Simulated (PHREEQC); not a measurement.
PHREEQC input (ion-association model, phreeqc.dat):

```
SOLUTION 1
  temp 25
  units mol/kgw
  pH 7 charge
  C(4) 0.052
  Na 0.05228
  F 0.00028
  Cl 0.015
  Li 0.015
END
```

Output:

```
Initial solution 1.

-----------------------------Solution composition------------------------------

	Elements           Molality       Moles

	C(4)              5.200e-02   5.200e-02
	Cl                1.500e-02   1.500e-02
	F                 2.800e-04   2.800e-04
	Li                1.500e-02   1.500e-02
	Na                5.228e-02   5.228e-02

----------------------------Description of solution----------------------------

                                       pH  =   8.081      Charge balance
                                       pe  =   4.000
    Specific Conductance (µS/cm,  25°C)  = 5615
                        Density (g/cm³)  =   1.00057
                               Volume (L)  =   1.00443
                        Activity of water  =   0.998
                 Ionic strength (mol/kgw)  =   6.666e-02
                       Mass of water (kg)  =   1.000e+00
                 Total alkalinity (eq/kg)  =   5.200e-02
                       Total CO2 (mol/kg)  =   5.200e-02
                       Temperature (°C)  =  25.00
                  Electrical balance (eq)  =  -6.431e-13
 Percent error, 100*(Cat-|An|)/(Cat+|An|)  =  -0.00
                               Iterations  =   6
                                  Total H  = 1.110630e+02
                                  Total O  = 5.566148e+01

----------------------------Distribution of species----------------------------

                                               Log       Log       Log    mole V
   Species          Molality    Activity  Molality  Activity     Gamma  cm³/mol

   OH-             1.537e-06   1.216e-06    -5.813    -5.915    -0.102     -3.82
   H+              9.859e-09   8.301e-09    -8.006    -8.081    -0.075      0.00
   H2O             5.551e+01   9.977e-01     1.744    -0.001     0.000     18.07
C(4)          5.200e-02
   HCO3-           4.960e-02   4.028e-02    -1.305    -1.395    -0.090     25.05
   NaHCO3          9.222e-04   9.364e-04    -3.035    -3.029     0.007      1.80
   CO2             7.421e-04   7.536e-04    -3.130    -3.123     0.007     34.43
   CO3-2           5.229e-04   2.276e-04    -3.282    -3.643    -0.361     -4.39
   NaCO3-          2.177e-04   1.752e-04    -3.662    -3.757    -0.094     -0.51
   (CO2)2          1.026e-08   1.042e-08    -7.989    -7.982     0.007     68.87
Cl            1.500e-02
   Cl-             1.500e-02   1.193e-02    -1.824    -1.923    -0.100     18.29
F             2.800e-04
   F-              2.749e-04   2.176e-04    -3.561    -3.662    -0.102     -1.10
   NaF             5.097e-06   5.176e-06    -5.293    -5.286     0.007      7.26
   HF              2.668e-09   2.709e-09    -8.574    -8.567     0.007     12.50
   HF2-            2.811e-12   2.262e-12   -11.551   -11.646    -0.094     22.27
H(0)          9.609e-28
   H2              4.804e-28   4.879e-28   -27.318   -27.312     0.007     28.61
Li            1.500e-02
   Li+             1.500e-02   1.227e-02    -1.824    -1.911    -0.087     -1.20
Na            5.228e-02
   Na+             5.113e-02   4.134e-02    -1.291    -1.384    -0.092     -1.17
   NaHCO3          9.222e-04   9.364e-04    -3.035    -3.029     0.007      1.80
   NaCO3-          2.177e-04   1.752e-04    -3.662    -3.757    -0.094     -0.51
   NaF             5.097e-06   5.176e-06    -5.293    -5.286     0.007      7.26
   NaOH            4.952e-18   5.029e-18   -17.305   -17.299     0.007     (0)
O(0)          3.434e-38
   O2              1.717e-38   1.743e-38   -37.765   -37.759     0.007     30.40

------------------------------Saturation indices-------------------------------

  Phase               SI** log IAP   log K(298 K,   1 atm)

  CO2(g)           -1.65     -3.12   -1.47  CO2
  H2(g)           -24.21    -27.31   -3.10  H2
  H2O(g)           -1.50     -0.00    1.50  H2O
  Halite           -4.88     -3.31    1.57  NaCl
  O2(g)           -34.87    -37.76   -2.89  O2

**For a gas, SI = log10(fugacity). Fugacity = pressure * phi / 1 atm.
  For ideal gases, phi = 1.
```

This is a speciation only: nothing precipitates in the calculation. Rows of some solids may be left out of the saturation table. The pe isn't typed and stays at its default of 4, so the indices of metals, sulfur and redox gases mean little.
